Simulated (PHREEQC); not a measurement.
Part of a PHREEQC output (ion-association model, phreeqc.dat) (species under 1e-09 mol/kgw left out):

```
Initial solution 1.

-----------------------------Solution composition------------------------------

	Elements           Molality       Moles

	C(4)              4.400e-06   4.400e-06
	Cl                1.520e-03   1.520e-03
	Mg                7.600e-04   7.600e-04

----------------------------Description of solution----------------------------

                                       pH  =   5.878      Charge balance
                                       pe  =   4.000
    Specific Conductance (µS/cm,  61°C)  = 361
                        Density (g/cm³)  =   0.98273
                               Volume (L)  =   1.01764
                        Activity of water  =   1.000
                 Ionic strength (mol/kgw)  =   2.281e-03
                       Mass of water (kg)  =   1.000e+00
                 Total alkalinity (eq/kg)  =   3.597e-16
                       Total CO2 (mol/kg)  =   4.400e-06
                       Temperature (°C)  =  61.00
                  Electrical balance (eq)  =  -3.511e-16
 Percent error, 100*(Cat-|An|)/(Cat+|An|)  =  -0.00
                               Iterations  =   5
                                  Total H  = 1.110124e+02
                                  Total O  = 5.550623e+01

----------------------------Distribution of species----------------------------

                                               Log       Log       Log    mole V
   Species          Molality    Activity  Molality  Activity     Gamma  cm³/mol

   H+              1.397e-06   1.325e-06    -5.855    -5.878    -0.023      0.00
   OH-             8.138e-08   7.687e-08    -7.089    -7.114    -0.025     -3.95
   H2O             5.551e+01   1.000e+00     1.744    -0.000     0.000     18.33
C(4)          4.400e-06
   CO2             3.117e-06   3.118e-06    -5.506    -5.506     0.000     36.25
   HCO3-           1.271e-06   1.203e-06    -5.896    -5.920    -0.024     25.80
   MgHCO3+         1.194e-08   1.128e-08    -7.923    -7.948    -0.025      5.90
Cl            1.520e-03
   Cl-             1.520e-03   1.436e-03    -2.818    -2.843    -0.025     18.05
Mg            7.600e-04
   Mg+2            7.600e-04   6.098e-04    -3.119    -3.215    -0.096    -23.16
   MgOH+           3.208e-08   3.038e-08    -7.494    -7.517    -0.024     (0)
   MgHCO3+         1.194e-08   1.128e-08    -7.923    -7.948    -0.025      5.90

------------------------------Saturation indices-------------------------------

  Phase               SI** log IAP   log K(334 K,   1 atm)

  CO2(g)           -3.72     -5.51   -1.79  CO2
  H2(g)           -19.91    -23.04   -3.14  H2
  H2O(g)           -0.69     -0.00    0.69  H2O
  O2(g)           -32.86    -35.92   -3.07  O2

**For a gas, SI = log10(fugacity). Fugacity = pressure * phi / 1 atm.
  For ideal gases, phi = 1.
```

**Question.** What share of the C does its main species hold, and what mean charge does dissolved C carry?

**Answer.** CO2 holds 71 % of the C; over all its species the charge per C is -0.29.

This is a speciation only: nothing precipitates in the calculation. Away from 25 °C the constants follow the database's enthalpies or fits; those with neither stay at their 25 °C values. Rows of some solids may be left out of the saturation table. The pe isn't typed and stays at its default of 4, so the indices of metals, sulfur and redox gases mean little. Solids whose constants lack an enthalpy keep their 25 °C log K in the table.
